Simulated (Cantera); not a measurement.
Charge: 1 mol FeS2, 0.15 mol SO3, a varied amount of H2O, at 12.0 bar.

These are equilibrium values from Cantera (NASA tables, ideal gas, pure condensed phases), not measurements of a reactor. Candidate condensed phases: Fe, FeO, Fe(OH)2, Fe(OH)3, FeS, FeSO4, FeS2, Fe2O3, Fe2(SO4)3, Fe3O4, H2O, H2SO4, S; 22 gas species. FeS: taken at fixed stoichiometry. Rates play no part.

Stable condensed phases, one row left out:

```
T in K \ n(H2O) in mol
         0.25  0.4 0.63    1  1.6  2.5    4
   1673     A    A    A    A    A    A    A
   1598     A    A    A    A    A    A    A
   1523     A    A    A    A    A    A    A
   1448     A    A    A    A    A    A    A
   1373     A    A    A    A    A    A    A
   1298     A    A    A    A    A    A    A
   1223     A    A    A    A    A    A    A
   1148     A    A    A    A    A    A    A
    998     B    B    B    B    B    B    A
    923     C    C    C    C    B    B    B
    848     C    C    C    C    C    C    C
```

A: FeS; B: FeS + FeS2; C: FeS2 + Fe3O4.

**Question.** Give the row for 1073 K.

**Answer.** 0.25: FeS; 0.4: FeS; 0.63: FeS; 1: FeS; 1.6: FeS; 2.5: FeS; 4: FeS.
